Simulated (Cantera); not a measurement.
Input (Python, Cantera) and output of one run.

```python
import numpy as np
import cantera as ct

gas_names = """
    C CCL CCLF3 CCL2 CCL2F2 CCL3 CCL3F CCL4 CF CF2 CF3 CF4 CH CHCL CHCLF2 CHCL2F CHCL3 CHF3 CH2 CH2CLF
    CH2CL2 CH2F2 CH3 CH3CL CH3F CH4 C2 C2CL2 C2CL4 C2CL6 C2F2 C2F4 C2H C2HCL C2HF C2H2,acetylene
    C2H2,vinylidene C2H3,vinyl C2H4 C2H5 C2H6 C3 C3H3,propargyl C3H4,allene C3H4,propyne C3H4,cyclo-
    C3H5,allyl C3H6,propylene C3H6,cyclo- C3H7,n-propyl C3H7,i-propyl C3H8 C4 C4H2 C4H4,1,3-cyclo-
    C4H6,butadiene C4H6,2-butyne C4H6,cyclo- C4H8,1-butene C4H8,cis2-buten C4H8,tr2-butene
    C4H8,isobutene C4H8,cyclo- C4H9,n-butyl C4H9,i-butyl C4H9,s-butyl C4H9,t-butyl C4H10,isobutane
    C4H10,n-butane C5 C5H6,1,3cyclo- C5H8,cyclo- C5H10,1-pentene C5H10,cyclo- C5H11,pentyl
    C5H11,t-pentyl C5H12,n-pentane C5H12,i-pentane CH3C(CH3)2CH3 C6H2 C6H5,phenyl C6H6 C6H10,cyclo-
    C6H12,1-hexene C6H12,cyclo- C6H13,n-hexyl C7H7,benzyl C7H8 C7H14,1-heptene C7H15,n-heptyl
    C7H16,n-heptane C8H8,styrene C8H10,ethylbenz C8H16,1-octene C8H17,n-octyl C8H18,isooctane
    C8H18,n-octane C9H19,n-nonyl C10H8,naphthale C10H21,n-decyl C12H9,o-bipheny C12H10,bipheny CL CLF
    CLF3 CL2 F F2 H HCL HF H2 H2F2 H3F3 H4F4 H5F5 H6F6 H7F7
""".split()
cond_names = """
    C(gr) C6H6(L) C7H8(L) C8H18(L),n-octa
""".split()


def load(file, names, dense=False):
    # The tables refer to 1 bar. Condensed volumes are neglected.
    table = {s.name: s for s in ct.Species.list_from_file(file)}
    out = []
    for n in names:
        d = dict(table[n].input_data)
        d["thermo"] = dict(d["thermo"], **{"reference-pressure": 1e5})
        if dense:
            d["equation-of-state"] = {"model": "constant-volume", "density": "1e6 g/cm^3"}
        out.append(ct.Species.from_dict(d))
    return out


gas = ct.Solution(thermo="ideal-gas", species=load("nasa_gas.yaml", gas_names))
cond = {s.name: ct.Solution(thermo="fixed-stoichiometry", species=[s], name=s.name)
        for s in load("nasa_condensed.yaml", cond_names, dense=True)}
atoms = {
    'C2F6': {'C': 2, 'F': 6},
    'HCl': {'H': 1, 'CL': 1},
}
top_T = {'C(gr)': 4500}  # K; cautious upper limits of use, not melting points


def equilibrate(T, P, feed):
    n = {}
    for name, mol in feed.items():
        for a, k in atoms[name].items():
            n[a] = n.get(a, 0.0) + k * mol
    gas.TPX = T, P, n
    mass = sum(n.values()) * gas.mean_molecular_weight
    gas.equilibrate("TP")
    valid = [c for c in cond.values() if c.min_temp <= T <= top_T.get(c.name, c.max_temp)]
    mix = ct.Mixture([(gas, mass / gas.mean_molecular_weight)] + [(c, 0.0) for c in valid])
    mix.T, mix.P = T, P
    mix.equilibrate("TP", solver="vcs", rtol=1e-11, max_steps=5000)
    return mix


results = []
feed = {'C2F6': 1, 'HCl': 0.051}  # mol
P = 17  # Pa
for T in [2248, 2323, 2398, 2473, 2548, 2623, 2698]:
    mix = equilibrate(T, P, feed)
    results.append((T, P, feed, dict(zip(mix.species_names, mix.species_moles))))

top = {s: max(r[3][s] / sum(r[3][g] for g in gas_names) for r in results) for s in gas_names}
cols = sorted((s for s in top if top[s] > 0.0001), key=lambda s: -top[s])[:6]
seen = [c for c in cond_names if any(r[3].get(c, 0) > 1e-12 for r in results)]
print("log10 of partial pressures in bar; condensed amounts in mol")
print(f"{'T/K':>10s}" + "".join(f"{s[:9]:>10s}" for s in cols + seen))
for T, P, feed, n in results:
    ng = sum(n[g] for g in gas_names)
    print(f"{T:10.4g}" + "".join(f"{np.log10(max(n[s] / ng * P / 1e5, 1e-99)):10.3f}" for s in cols)
          + "".join(f"{n.get(c, 0):10.4g}" for c in seen))
```

Result:

```
log10 of partial pressures in bar; condensed amounts in mol
       T/K         F       CF2        C3        CF         C        CL     C(gr)
      2248    -3.832    -4.759    -8.204    -5.695    -8.453    -5.801     1.369
      2323    -3.813    -4.992    -7.594    -5.555    -7.917    -5.819      1.56
      2398    -3.803    -5.228    -7.023    -5.432    -7.414    -5.829     1.657
      2473    -3.800    -5.462    -6.488    -5.323    -6.942    -5.836     1.672
      2548    -3.802    -5.692    -5.986    -5.225    -6.498    -5.842     1.588
      2623    -3.811    -5.923    -5.513    -5.141    -6.079    -5.852     1.306
      2698    -3.834    -6.170    -5.067    -5.076    -5.684    -5.873    0.5231
```

Equilibrium computed with Cantera from the NASA thermochemical tables; the gas is ideal and each condensed phase is pure. The feed counts by its element totals alone.
